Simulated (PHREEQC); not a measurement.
PHREEQC input (ion-association model, phreeqc.dat):

```
SOLUTION 1
  temp 25
  units mmol/kgw
  pH 7 charge
END
USE solution 1
INCREMENTAL_REACTIONS true
KINETICS 1
  Pyrite
    -m0 0.093
    -parms 1.6 0.67 0.5 -0.11
  -steps 3000 1750 2790 4360 7000 11100 17500 27900 43600 70000 111000 175000 279000 436000 700000 1.11e+06
  -cvode true
EQUILIBRIUM_PHASES 1
  O2(g) -0.68 10
SELECTED_OUTPUT 1
  -reset false
  -pH true
  -pe true
  -ionic_strength true
  -water true
  -kinetic_reactants Pyrite
  -totals Fe S Fe(2) Fe(3) S(-2) S(6)
  -molalities H+ Fe+2 SO4-2 OH- O2 HSO4- S-2 HS- H2S FeOH+
    Fe(OH)3- FeSO4 FeHSO4+ Fe(HS)2 Fe(HS)3- Fe+3 FeOH+2 Fe(OH)2+ Fe(OH)3 Fe(OH)4-
    Fe(OH)2 Fe2(OH)2+4 Fe3(OH)4+5 FeSO4+ FeHSO4+2 Fe(SO4)2-
  -saturation_indices Pyrite Fe(OH)3(a)
PRINT
  -reset false
END
```

Selected output (columns that matter, 16 of 16 rows; time (s) added in front):

```
time (s)	pH	mu	Fe	S	m_H+	m_SO4-2	m_OH-	m_HSO4-	m_Fe+3	m_FeOH+2	si_Pyrite	si_Fe(OH)3(a)	k_Pyrite	dk_Pyrite
3000	4.882	2.6835e-05	4.4475e-06	8.895e-06	1.3202e-05	8.8838e-06	7.7596e-10	1.1131e-08	3.5786e-10	1.709e-07	-235.08	0.2852	0.092996	-4.4475e-06
4750	4.7051	4.0809e-05	6.7451e-06	1.349e-05	1.9864e-05	1.3465e-05	5.1714e-10	2.5245e-08	1.2187e-09	3.8471e-07	-234.02	0.2815	0.092993	-2.2976e-06
7540	4.5288	6.2248e-05	1.0249e-05	2.0498e-05	2.9862e-05	2.044e-05	3.4518e-10	5.7218e-08	4.1152e-09	8.5842e-07	-232.97	0.2744	0.09299	-3.5038e-06
11900	4.3566	9.4583e-05	1.5491e-05	3.0981e-05	4.4484e-05	3.085e-05	2.3268e-10	1.2758e-07	1.3423e-08	1.8646e-06	-231.94	0.2633	0.092985	-5.2417e-06
18900	4.1847	0.00014477	2.3543e-05	4.7087e-05	6.6257e-05	4.6783e-05	1.5703e-10	2.8519e-07	4.3319e-08	4.0005e-06	-230.91	0.2464	0.092976	-8.0526e-06
30000	4.0163	0.00022186	3.5772e-05	7.1544e-05	9.7952e-05	7.0828e-05	1.069e-10	6.3023e-07	1.3487e-07	8.3245e-06	-229.92	0.2222	0.092964	-1.2229e-05
47500	3.8529	0.0003395	5.4244e-05	0.00010849	0.00014323	0.00010675	7.3674e-11	1.3676e-06	3.9937e-07	1.6616e-05	-228.95	0.1888	0.092946	-1.8472e-05
75400	3.6937	0.00052002	8.2493e-05	0.00016499	0.00020758	0.00016059	5.132e-11	2.9256e-06	1.1252e-06	3.1747e-05	-228.02	0.1433	0.092918	-2.8249e-05
119000	3.543	0.00078757	0.00012491	0.00024981	0.00029527	0.00023844	3.6484e-11	6.0422e-06	2.9185e-06	5.6745e-05	-227.16	0.0842	0.092875	-4.2411e-05
189000	3.3984	0.0011838	0.00019043	0.00038085	0.00041445	0.00035112	2.6337e-11	1.2164e-05	7.02e-06	9.5032e-05	-226.34	0.0073	0.09281	-6.552e-05
300000	3.2634	0.0017419	0.00029058	0.00058117	0.00056952	0.000507	1.9453e-11	2.3429e-05	1.5205e-05	0.00014607	-225.61	-0.0893	0.092709	-0.00010016
475000	3.1376	0.0024962	0.0004431	0.00088621	0.00076663	0.00071563	1.4688e-11	4.3096e-05	2.9481e-05	0.00020489	-224.95	-0.2085	0.092557	-0.00015252
754000	3.0166	0.0035048	0.00067824	0.0013565	0.0010211	0.00099419	1.1223e-11	7.698e-05	5.2009e-05	0.00026393	-224.36	-0.3564	0.092322	-0.00023513
1.19e+06	2.8985	0.0048234	0.0010336	0.0020673	0.0013517	0.0013599	8.6403e-12	0.00013421	8.3977e-05	0.00031284	-223.83	-0.5359	0.091966	-0.00035538
1.89e+06	2.7763	0.006616	0.0015846	0.0031693	0.001808	0.0018591	6.5978e-12	0.00023524	0.00012771	0.00034501	-223.33	-0.7571	0.091415	-0.00055099
3e+06	2.6492	0.0090728	0.0024258	0.0048516	0.0024473	0.0025403	4.991e-12	0.00041497	0.00018436	0.0003562	-222.86	-1.019	0.090574	-0.0008411
```

Along this series the solution becomes supersaturated in solids that the run did not let form, among them Fe(OH)3(a).
